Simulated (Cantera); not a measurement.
An adiabatic, constant-pressure homogeneous reactor starts with C₂H₄ : O₂ : N₂ = 1 : 10 : 37.6 (molar parts), equivalence ratio 0.30, at 1650 K and 0.671 atm.

Computed with Cantera and GRI-Mech 3.0 (53 species, 325 reactions). GRI-Mech 3.0 was tuned for natural gas; its chemistry of ethylene as a main component is partial and can be far from experiment.

Problem. Predict: time of steepest temperature rise; temperature at 3.00 s; equilibrium temperature; x(O₂) at 3.00 s; x(NO) at 3.00 s; x(O) at 3.00 s.

Solution. 
- time of steepest temperature rise: 42.6 µs
- temperature at 3.00 s: 2295 K
- equilibrium temperature: 2295 K
- x(O₂) at 3.00 s: 0.136 (gas-phase equilibrium 0.136)
- x(NO) at 3.00 s: 0.0124 (gas-phase equilibrium 0.0124)
- x(O) at 3.00 s: 0.00217 (gas-phase equilibrium 0.00217)
